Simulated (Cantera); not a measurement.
Input (Python, Cantera) and output of one run.

```python
import numpy as np
import cantera as ct

gas_names = """
    NO2 N2
""".split()
cond_names = """
    Sr(a) Sr(b) Sr(L) SrO(s) SrO(L)
""".split()


# ... load() reads the species with a 1 bar reference pressure and builds the phases ...
species = {s.name: s for s in load("nasa_gas.yaml", gas_names) + load("nasa_condensed.yaml", cond_names)}
# Each term lists the table entries of one substance; the one whose range holds T is used.
reactions = {
    '4 Sr + 2 NO2(g) = N2(g) + 4 SrO':
        [(-4, ['Sr(a)', 'Sr(b)', 'Sr(L)']), (-2, ['NO2']), (1, ['N2']), (4, ['SrO(s)', 'SrO(L)'])],
}


def pick(names, T):
    return next(species[n] for n in names if species[n].thermo.min_temp <= T <= species[n].thermo.max_temp)


results = []
for label, terms in reactions.items():
    print(label)
    print("     T/K   dH/kJ  dS/(J/K)   dG/kJ   log10 K")
    for T in [773, 923, 1073, 1223, 1373, 1523, 1673, 1823, 1973]:
        used = [(nu, pick(names, T)) for nu, names in terms]
        dH = sum(nu * s.thermo.h(T) for nu, s in used) / 1e6
        dS = sum(nu * s.thermo.s(T) for nu, s in used) / 1e3
        dG = dH - T * dS / 1e3
        logK = -dG * 1e6 / (ct.gas_constant * T * np.log(10))
        results.append((label, T, dH, dS, dG, logK, [s.name for _, s in used]))
        print(f"{T:8g} {dH:8.1f} {dS:8.1f} {dG:8.1f} {logK:8.2f}")
```

Result:

```
4 Sr + 2 NO2(g) = N2(g) + 4 SrO
     T/K   dH/kJ  dS/(J/K)   dG/kJ   log10 K
     773  -2422.9   -258.9  -2222.8   150.20
     923  -2422.2   -258.1  -2183.9   123.59
    1073  -2450.6   -285.3  -2144.5   104.40
    1223  -2449.7   -284.5  -2101.8    89.77
    1373  -2448.3   -283.4  -2059.2    78.34
    1523  -2446.4   -282.1  -2016.8    69.17
    1673  -2444.1   -280.6  -1974.6    61.65
    1823  -2441.2   -279.0  -1932.6    55.37
    1973  -2437.9   -277.3  -1890.9    50.06
```

Source: NASA polynomial tables (part measured, part estimated), evaluated in Cantera. Condensed species are held in their standard states even where they would react or evaporate.
